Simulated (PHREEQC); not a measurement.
Consider water at 20 °C with 0.018 mol KOH, 0.00034 mol KNO3 and 0.00058 mol Cu(NO3)2 per kg of water. Closed to the air; pH follows from the charge balance.

All values are PHREEQC results (ion-association model, wateq4f.dat), not measurements.

Question: Give the saturation index SI = log(IAP/K) of Cu2(OH)3NO3 (Cu2(OH)3NO3), Tenorite (CuO), Cu(OH)2 (Cu(OH)2), before anything precipitates. Which could form?

Answer: Cu2(OH)3NO3 -3.97; Tenorite +2.54; Cu(OH)2 +1.52. Supersaturated: Tenorite, Cu(OH)2. (pH 12.33.)

The database's constant for dissolved Cu(OH)2 is higher than later reviews accept.
